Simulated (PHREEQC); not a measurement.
Copper plating or etch bath: an equilibrium model

Dissolve 11 mmol/kgw CuSO4, 0.63 mmol/kgw HBF4 and 180 mmol/kgw FeCl3 at 20 °C. Closed to the air; pH follows from the charge balance.

All values are PHREEQC results (ion-association model, phreeqc.dat), not measurements.

**Question.** Give the saturation index SI = log(IAP/K) of Goethite (FeOOH), Fe(OH)3(a) (Fe(OH)3), Hematite (Fe2O3), before anything precipitates. Which could form?

**Answer.** Goethite +3.95; Fe(OH)3(a) -1.77; Hematite +9.88. Supersaturated: Goethite, Hematite. (pH 1.90.)

Real BF4- forms and hydrolyses slowly; the run takes it at equilibrium. Fluoro complexes past AlF4- and FeF3 are missing from the database.
